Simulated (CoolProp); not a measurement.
The fluid at 293.15 K and 1.26 MPa is throttled through a valve to 0.41 MPa with no heat exchange. The same conditions are run with several fluids, on thermodynamics alone (safety and materials aside).

Model: reference Helmholtz-energy equation of state of each fluid (c-C4F8 (RC318): Platzer 1990; R1234ze(E): Thol 2016; cyclopropane: Polt 1992; chlorine: Thol 2021; n-octane: Beckmüller 2019), in CoolProp. The equations of Platzer and Polt are older, rougher fits.

### Question
Rank c-C4F8 (RC318), R1234ze(E), cyclopropane, chlorine, n-octane by temperature change (K), highest first.

### Answer
n-octane (+0.4), c-C4F8 (RC318) (+0.1), R1234ze(E) (-1.3), cyclopropane (-14.6), chlorine (-16.7)

```csv
fluid,final phase,final density (kg/m³)
c-C4F8 (RC318),liquid,1520
R1234ze(E),"two-phase, vapour fraction 0.011",737
cyclopropane,"two-phase, vapour fraction 0.080",88.9
chlorine,"two-phase, vapour fraction 0.062",191
n-octane,liquid,703
```
